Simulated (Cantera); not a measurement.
A closed system holds: 1 mol Si, 0.94 mol Br2, 4.8 mol N2, 4.4 mol HBr, at 100 Torr.

Cantera equilibrium calculation (NASA polynomials, part measured and part estimated; ideal gas, pure solids and liquids). Candidate condensed phases: Br2, Si, Si3N4; 28 gas species. N2 is the only nitrogen source here; it is nearly inert below about 1500 K, so the nitride shown seldom forms there in practice. Kinetics and transport are ignored.

Problem. What share of the Si ends up in condensed phases as a function of T (°C), at 602, 677, 752, 827, 902, 977, 1052, 1127, 1202, 1277?

Solution. 
```
T (°C)  Si condensed (%)        as
------  ----------------  --------
602                 23.5  Si3N4(s)
677                 24.2  Si3N4(s)
752                 24.8  Si3N4(s)
827                 25.3  Si3N4(s)
902                 25.6  Si3N4(s)
977                 25.6  Si3N4(s)
1052                24.6  Si3N4(s)
1127                20.9  Si3N4(s)
1202                10.9  Si3N4(s)
1277                 0.0         -
```
